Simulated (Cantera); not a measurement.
Input (Python, Cantera):

```python
import numpy as np
import cantera as ct

gas = ct.Solution("gri30.yaml")
gas.TPX = 750, 65000, {'C2H6': 1, 'O2': 3.76, 'N2': 14.2}
inlet = ct.Reservoir(gas, clone=True)
gas.equilibrate("HP")  # start burning
reactor = ct.IdealGasConstPressureReactor(gas, energy="on", clone=False)
exhaust = ct.Reservoir(gas, clone=True)
tau = [0.13, 0.041, 0.014, 0.0044, 0.0014, 0.00047, 0.00015, 5e-05, 1.6e-05][0]
for a, b in ((inlet, reactor), (reactor, exhaust)):
    ct.MassFlowController(a, b, mdot=lambda t: reactor.mass / tau)
net = ct.ReactorNet([reactor])
show = ['C2H6', 'O2', 'CH2O', 'NO2', 'CH3']

rows = []
print(f"{'tau/s':>10s}{'T/K':>9s}" + "".join(f"{s:>11s}" for s in show))
for tau in [0.13, 0.041, 0.014, 0.0044, 0.0014, 0.00047, 0.00015, 5e-05, 1.6e-05]:
    net.initial_time = 0.0
    net.advance(30 * tau)
    before = gas.X
    net.advance(40 * tau)
    drift = np.max(np.abs(gas.X - before) / (gas.X + 1e-9))
    rows.append([gas.T, *gas[show].X, drift])
    print(f"{tau:10.3e}{gas.T:9.1f}" + "".join(f"{x:11.3e}" for x in gas[show].X))
```

Output:

```
     tau/s      T/K       C2H6         O2       CH2O        NO2        CH3
 1.300e-01   2399.0  9.586e-08  1.976e-02  2.116e-07  1.014e-06  5.564e-07
 4.100e-02   2384.2  3.013e-07  2.107e-02  5.994e-07  6.727e-07  1.539e-06
 1.400e-02   2348.4  8.718e-07  2.323e-02  1.418e-06  3.286e-07  3.511e-06
 4.400e-03   2277.9  2.678e-06  2.640e-02  3.315e-06  1.058e-07  7.883e-06
 1.400e-03   2190.3  7.923e-06  2.976e-02  8.036e-06  3.155e-08  1.862e-05
 4.700e-04   2107.4  2.271e-05  3.309e-02  2.057e-05  1.223e-08  4.683e-05
 1.500e-04   2028.0  7.623e-05  3.817e-02  6.322e-05  6.071e-09  1.427e-04
 5.000e-05   1904.6  4.217e-04  5.399e-02  2.859e-04  4.262e-09  7.067e-04
 1.600e-05    750.0  5.274e-02  1.983e-01 -6.522e-17 -4.618e-20  7.406e-16
```

Cantera simulation using GRI-Mech 3.0 (53 species, 325 reactions); the numbers are that mechanism's predictions, not measurements.
